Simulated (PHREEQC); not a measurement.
PHREEQC input (ion-association model, wateq4f.dat):

```
SOLUTION 1
  temp 25
  units mol/kgw
  pH 7 charge
  N(5) 0.108
  Fe(3) 0.036
  Ba 2.8e-05
END
```

Output (species under 1e-08 mol/kgw left out):

```
Initial solution 1.

-----------------------------Solution composition------------------------------

	Elements           Molality       Moles

	Ba                2.800e-05   2.800e-05
	Fe(3)             3.600e-02   3.600e-02
	N(5)              1.080e-01   1.080e-01

----------------------------Description of solution----------------------------

                                       pH  =   1.887      Charge balance
                                       pe  =   4.000
                        Activity of water  =   0.997
                 Ionic strength (mol/kgw)  =   2.076e-01
                       Mass of water (kg)  =   1.000e+00
                 Total alkalinity (eq/kg)  =  -7.194e-02
                       Temperature (°C)  =  25.00
                  Electrical balance (eq)  =  -2.623e-12
 Percent error, 100*(Cat-|An|)/(Cat+|An|)  =  -0.00
                               Iterations  =  11
                                  Total H  = 1.110451e+02
                                  Total O  = 5.584656e+01

----------------------------Distribution of species----------------------------

                                               Log       Log       Log    mole V
   Species          Molality    Activity  Molality  Activity     Gamma  cm³/mol

   H+              1.628e-02   1.296e-02    -1.788    -1.887    -0.099      0.00
   H2O             5.551e+01   9.974e-01     1.744    -0.001     0.000     18.07
Ba            2.800e-05
   Ba+2            2.800e-05   8.232e-06    -4.553    -5.085    -0.532     (0)
Fe(3)         3.600e-02
   Fe+3            2.019e-02   2.594e-03    -1.695    -2.586    -0.891     (0)
   Fe2(OH)2+4      4.969e-03   4.469e-05    -2.304    -4.350    -2.046     (0)
   FeOH+2          4.383e-03   1.289e-03    -2.358    -2.890    -0.532     (0)
   Fe3(OH)4+5      4.824e-04   3.065e-07    -3.317    -6.514    -3.197     (0)
   Fe(OH)2+        4.413e-05   3.283e-05    -4.355    -4.484    -0.129     (0)
N(5)          1.080e-01
   NO3-            1.080e-01   7.465e-02    -0.967    -1.127    -0.160     (0)

------------------------------Saturation indices-------------------------------

  Phase               SI** log IAP   log K(298 K,   1 atm)

  Fe(OH)3(a)       -1.82      3.07    4.89  Fe(OH)3
  Goethite          4.07      3.07   -1.00  FeOOH
  H2(g)           -11.77    -14.92   -3.15  H2
  H2O(g)           -1.51     -0.00    1.51  H2O
  Hematite         10.16      6.15   -4.01  Fe2O3
  Maghemite        -0.24      6.15    6.39  Fe2O3
  O2(g)           -59.64    -62.53   -2.89  O2

**For a gas, SI = log10(fugacity). Fugacity = pressure * phi / 1 atm.
  For ideal gases, phi = 1.
```

No solid was allowed to form. Examples of supersaturated solids here: Hematite (slow to form), Goethite (slow to form). Others may be too. Complexes and solids missing from the database can't appear. Rows of some solids may be left out of the saturation table. The pe isn't typed and stays at its default of 4, so the indices of metals, sulfur and redox gases mean little.
